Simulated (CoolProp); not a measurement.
A single-stage vapour-compression cycle with CF3OCH3 (HFE-143m): evaporating at 284.15 K (dew point), condensing at 314.15 K (bubble point), superheat 0 K, subcooling 0 K, compressor efficiency 0.9, no pressure losses. Each further row changes one setting.

Computed with CoolProp (reference Helmholtz-energy equation of state, Akasaka 2012).

| case | cooling COP | pressure ratio | discharge temperature (K) | refrigerating effect (kJ/kg) | volumetric capacity (kJ/m³) |
|---|---|---|---|---|---|
| as stated | 7.14 | 2.40 | 316.3 | 145 | 2600 |
| evaporating temperature 289.15 K | 8.94 | 2.04 | ___ | 148 | 3100 |
| condensing temperature 309.15 K | 8.86 | ___ | 311.0 | 153 | 2730 |
| subcooling 5 K | ___ | 2.40 | 316.3 | 153 | 2730 |
| superheat 10 K | ___ | 2.40 | 325.9 | 155 | 2640 |
| compressor efficiency 0.8 | 6.35 | 2.40 | 318.4 | 145 | 2600 |

What belongs in the gaps?


- evaporating temperature 289.15 K, discharge temperature (K): 315.8
- condensing temperature 309.15 K, pressure ratio: 2.10
- subcooling 5 K, cooling COP: 7.52
- superheat 10 K, cooling COP: 7.23
